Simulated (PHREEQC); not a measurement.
PHREEQC input (ion-association model, wateq4f.dat):

```
SOLUTION 1
  temp 25
  units mol/kgw
  pH 7 charge
  Li 0.00052
  Si 1e-06
  Na 2e-06
  C(4) 5.9e-05
  K 0.000118
END
```

Output (species under 1e-08 mol/kgw left out):

```
Initial solution 1.

-----------------------------Solution composition------------------------------

	Elements           Molality       Moles

	C(4)              5.900e-05   5.900e-05
	K                 1.180e-04   1.180e-04
	Li                5.200e-04   5.200e-04
	Na                2.000e-06   2.000e-06
	Si                1.000e-06   1.000e-06

----------------------------Description of solution----------------------------

                                       pH  =  10.717      Charge balance
                                       pe  =   4.000
                        Activity of water  =   1.000
                 Ionic strength (mol/kgw)  =   6.829e-04
                       Mass of water (kg)  =   1.000e+00
                 Total alkalinity (eq/kg)  =   6.400e-04
                       Total CO2 (mol/kg)  =   5.900e-05
                       Temperature (°C)  =  25.00
                  Electrical balance (eq)  =  -1.713e-17
 Percent error, 100*(Cat-|An|)/(Cat+|An|)  =  -0.00
                               Iterations  =   8
                                  Total H  = 1.110130e+02
                                  Total O  = 5.550693e+01

----------------------------Distribution of species----------------------------

                                               Log       Log       Log    mole V
   Species          Molality    Activity  Molality  Activity     Gamma  cm³/mol

   OH-             5.372e-04   5.214e-04    -3.270    -3.283    -0.013     (0)
   H2O             5.551e+01   1.000e+00     1.744    -0.000     0.000     18.07
C(4)          5.900e-05
   CO3-2           4.291e-05   3.816e-05    -4.367    -4.418    -0.051     (0)
   HCO3-           1.609e-05   1.562e-05    -4.794    -4.806    -0.013     (0)
K             1.180e-04
   K+              1.180e-04   1.145e-04    -3.928    -3.941    -0.013     (0)
Li            5.200e-04
   Li+             5.200e-04   5.050e-04    -3.284    -3.297    -0.013     (0)
Na            2.000e-06
   Na+             1.999e-06   1.940e-06    -5.699    -5.712    -0.013     (0)
Si            1.000e-06
   H3SiO4-         8.848e-07   8.589e-07    -6.053    -6.066    -0.013     (0)
   H4SiO4          1.118e-07   1.118e-07    -6.952    -6.951     0.000     (0)

------------------------------Saturation indices-------------------------------

  Phase               SI** log IAP   log K(298 K,   1 atm)

  Chalcedony       -3.40     -6.95   -3.55  SiO2
  CO2(g)           -7.70     -9.17   -1.47  CO2
  Cristobalite     -3.36     -6.95   -3.59  SiO2
  H2(g)           -29.43    -32.58   -3.15  H2
  H2O(g)           -1.51     -0.00    1.51  H2O
  Nahcolite        -9.97    -10.52   -0.55  NaHCO3
  Natron          -14.53    -15.84   -1.31  Na2CO3:10H2O
  O2(g)           -24.32    -27.21   -2.89  O2
  Quartz           -2.97     -6.95   -3.98  SiO2
  Silicagel        -3.93     -6.95   -3.02  SiO2
  SiO2(a)          -4.24     -6.95   -2.71  SiO2
  Thermonatrite   -15.97    -15.84    0.12  Na2CO3:H2O
  Trona           -25.57    -26.36   -0.80  NaHCO3:Na2CO3:2H2O

**For a gas, SI = log10(fugacity). Fugacity = pressure * phi / 1 atm.
  For ideal gases, phi = 1.
```

No solid was allowed to form. Rows of some solids may be left out of the saturation table. The pe isn't typed and stays at its default of 4, so the indices of metals, sulfur and redox gases mean little.
